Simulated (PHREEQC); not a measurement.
Part of a PHREEQC output (ion-association model, wateq4f.dat) (species under 1e-09 mol/kgw left out):

```
Initial solution 1.

-----------------------------Solution composition------------------------------

	Elements           Molality       Moles

	Cl                1.440e-01   1.440e-01
	Fe(3)             4.800e-02   4.800e-02

----------------------------Description of solution----------------------------

                                       pH  =   1.965      Charge balance
                                       pe  =   4.000
                        Activity of water  =   0.997
                 Ionic strength (mol/kgw)  =   2.162e-01
                       Mass of water (kg)  =   1.000e+00
                 Total alkalinity (eq/kg)  =  -9.600e-02
                       Temperature (°C)  =  25.00
                  Electrical balance (eq)  =   3.455e-12
 Percent error, 100*(Cat-|An|)/(Cat+|An|)  =   0.00
                               Iterations  =  14
                                  Total H  = 1.110397e+02
                                  Total O  = 5.551986e+01

----------------------------Distribution of species----------------------------

                                               Log       Log       Log    mole V
   Species          Molality    Activity  Molality  Activity     Gamma  cm³/mol

   H+              1.364e-02   1.084e-02    -1.865    -1.965    -0.100      0.00
   H2O             5.551e+01   9.970e-01     1.744    -0.001     0.000     18.07
Cl            1.440e-01
   Cl-             1.217e-01   8.592e-02    -0.915    -1.066    -0.151     (0)
   FeCl+2          1.711e-02   4.958e-03    -1.767    -2.305    -0.538     (0)
   FeCl2+          2.560e-03   1.903e-03    -2.592    -2.721    -0.129     (0)
   FeCl3           1.555e-05   1.635e-05    -4.808    -4.787     0.022     (0)
Fe(3)         4.800e-02
   FeCl+2          1.711e-02   4.958e-03    -1.767    -2.305    -0.538     (0)
   Fe+3            1.514e-02   1.911e-03    -1.820    -2.719    -0.899     (0)
   Fe2(OH)2+4      3.986e-03   3.465e-05    -2.399    -4.460    -2.061     (0)
   FeOH+2          3.915e-03   1.135e-03    -2.407    -2.945    -0.538     (0)
   FeCl2+          2.560e-03   1.903e-03    -2.592    -2.721    -0.129     (0)
   Fe3(OH)4+5      4.153e-04   2.502e-07    -3.382    -6.602    -3.220     (0)
   Fe(OH)2+        4.661e-05   3.456e-05    -4.331    -4.461    -0.130     (0)
   FeCl3           1.555e-05   1.635e-05    -4.808    -4.787     0.022     (0)

------------------------------Saturation indices-------------------------------

  Phase               SI** log IAP   log K(298 K,   1 atm)

  Fe(OH)2.7Cl.3     5.30      2.26   -3.04  Fe(OH)2.7Cl0.3
  Fe(OH)3(a)       -1.72      3.17    4.89  Fe(OH)3
  Goethite          4.17      3.17   -1.00  FeOOH
  H2(g)           -11.93    -15.08   -3.15  H2
  H2O(g)           -1.51     -0.00    1.51  H2O
  Hematite         10.36      6.35   -4.01  Fe2O3
  Maghemite        -0.04      6.35    6.39  Fe2O3
  O2(g)           -59.33    -62.22   -2.89  O2

**For a gas, SI = log10(fugacity). Fugacity = pressure * phi / 1 atm.
  For ideal gases, phi = 1.
```

### Question
What share of the Fe does its main species hold, and what mean charge does dissolved Fe carry?

### Answer
FeCl+2 holds 36 % of the Fe; over all its species the charge per Fe is 2.25.

No solid was allowed to form. Saturation is exceeded, for instance for Hematite (slow to form), Goethite (slow to form); the values hold only as long as no solid forms. Rows of some solids may be left out of the saturation table. The pe isn't typed and stays at its default of 4, so the indices of metals, sulfur and redox gases mean little.
